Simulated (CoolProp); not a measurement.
The fluid at 293.15 K and 0.263 MPa (gas) is heated at constant pressure to 325.5 K. The same conditions are run with several fluids, on thermodynamics alone (safety and materials aside).

The numbers come from the reference Helmholtz-energy equation of state of each fluid (ethylene: Smukala 2000; hydrogen sulfide: Lemmon 2006; R1234yf: Lemmon 2022; nitrogen: Span 2000) in CoolProp.

**Question.** Rank ethylene, hydrogen sulfide, R1234yf, nitrogen by heat (kJ/kg), highest first.

**Answer.** ethylene (51.4), nitrogen (33.8), hydrogen sulfide (33.5), R1234yf (30.6)

```
fluid             final density (kg/m³)
----------------  ---------------------
ethylene                           2.76
hydrogen sulfide                   3.36
R1234yf                            11.6
nitrogen                           2.72
```
